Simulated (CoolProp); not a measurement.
The fluid at 269.64 K and 0.0145 MPa expands adiabatically to 0.00176 MPa with isentropic efficiency 0.7. The same conditions are run with several fluids, on thermodynamics alone (safety and materials aside).

Values from CoolProp's reference Helmholtz-energy equation of state of each fluid (R1224YDZ: Akasaka 2023; trans-2-butene: Lemmon 2005; isopentane: Lemmon 2006; dimethyl ether: Wu 2011; chlorine: Thol 2021).

| fluid | work (kJ/kg) | final temperature (K) | final density (kg/m³) |
|---|---|---|---|
| R1224YDZ | 20.3 | 238.5 | 0.132 |
| trans-2-butene | 52.6 | 231.3 | 0.0514 |
| isopentane | (withheld) | 239.9 | 0.0638 |
| dimethyl ether | (withheld) | (withheld) | 0.0442 |
| chlorine | 36.3 | (withheld) | 0.0791 |

Q: Fill in the missing entries.

A: 
- isopentane, work (kJ/kg): 42.0
- dimethyl ether, work (kJ/kg): 62.0
- dimethyl ether, final temperature (K): 221.1
- chlorine, final temperature (K): 189.9
